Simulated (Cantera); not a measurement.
## Premixed flame

A freely propagating, adiabatic, planar premixed flame of 5.99 % C2H6, 21.0 % O2, 73.1 % N2, unburnt at 600 K and 1580 Torr; multicomponent transport, grid criteria slope 0.08 and curve 0.16, no radiation.

Cantera simulation using GRI-Mech 3.0 (53 species, 325 reactions); the numbers are that mechanism's predictions, not measurements. Burning velocities carry a grid error of a few per cent, more on coarse grids.

```json
[
 {"z (mm)": "-0.434", "T (K)": "600", "u (m/s)": "1.35", "x C2H6": "0.0598", "x O2": "0.209", "x CO": "3.27e-6", "x CH3": "<1e-8", "x NO": "<1e-8", "x OH": "<1e-8"},
 {"z (mm)": "-0.289", "T (K)": "601", "u (m/s)": "1.35", "x C2H6": "0.0597", "x O2": "0.209", "x CO": "4.33e-5", "x CH3": "<1e-8", "x NO": "<1e-8", "x OH": "<1e-8"},
 {"z (mm)": "-0.217", "T (K)": "607", "u (m/s)": "1.37", "x C2H6": "0.0595", "x O2": "0.208", "x CO": "0.000221", "x CH3": "2.51e-8", "x NO": "1.36e-8", "x OH": "<1e-8"},
 {"z (mm)": "-0.145", "T (K)": "652", "u (m/s)": "1.48", "x C2H6": "0.0584", "x O2": "0.203", "x CO": "0.00173", "x CH3": "6.59e-7", "x NO": "1.25e-7", "x OH": "3.13e-8"},
 {"z (mm)": "-0.0723", "T (K)": "1001", "u (m/s)": "2.32", "x C2H6": "0.0441", "x O2": "0.169", "x CO": "0.0160", "x CH3": "0.000246", "x NO": "2.05e-6", "x OH": "2.41e-5"},
 {"z (mm)": "-0.0362", "T (K)": "1423", "u (m/s)": "3.39", "x C2H6": "0.0199", "x O2": "0.125", "x CO": "0.0380", "x CH3": "0.00233", "x NO": "6.07e-6", "x OH": "0.000282"},
 {"z (mm)": "0", "T (K)": "1840", "u (m/s)": "4.46", "x C2H6": "0.00142", "x O2": "0.0741", "x CO": "0.0632", "x CH3": "0.00259", "x NO": "1.33e-5", "x OH": "0.00267"},
 {"z (mm)": "0.0362", "T (K)": "2024", "u (m/s)": "4.92", "x C2H6": "5.44e-6", "x O2": "0.0438", "x CO": "0.0656", "x CH3": "0.000261", "x NO": "2.36e-5", "x OH": "0.00762"},
 {"z (mm)": "0.0723", "T (K)": "2082", "u (m/s)": "5.04", "x C2H6": "<1e-8", "x O2": "0.0321", "x CO": "0.0560", "x CH3": "1.30e-5", "x NO": "3.17e-5", "x OH": "0.0103"},
 {"z (mm)": "0.145", "T (K)": "2147", "u (m/s)": "5.16", "x C2H6": "<1e-8", "x O2": "0.0252", "x CO": "0.0440", "x CH3": "3.85e-8", "x NO": "4.13e-5", "x OH": "0.0115"},
 {"z (mm)": "0.289", "T (K)": "2229", "u (m/s)": "5.33", "x C2H6": "<1e-8", "x O2": "0.0213", "x CO": "0.0368", "x CH3": "<1e-8", "x NO": "5.58e-5", "x OH": "0.0113"},
 {"z (mm)": "0.579", "T (K)": "2318", "u (m/s)": "5.51", "x C2H6": "<1e-8", "x O2": "0.0179", "x CO": "0.0323", "x CH3": "<1e-8", "x NO": "8.26e-5", "x OH": "0.0103"},
 {"z (mm)": "1.16", "T (K)": "2399", "u (m/s)": "5.67", "x C2H6": "<1e-8", "x O2": "0.0146", "x CO": "0.0276", "x CH3": "<1e-8", "x NO": "0.000133", "x OH": "0.00889"}
]
```
x: mole fraction of selected species; z is measured from the peak of heat release.

- laminar burning velocity: 134 cm/s
- thermal thickness: 0.145 mm
- peak x(CO): 0.0676
- peak x(CH3): 0.00351
- peak x(OH): 0.0115
- grid points: 153
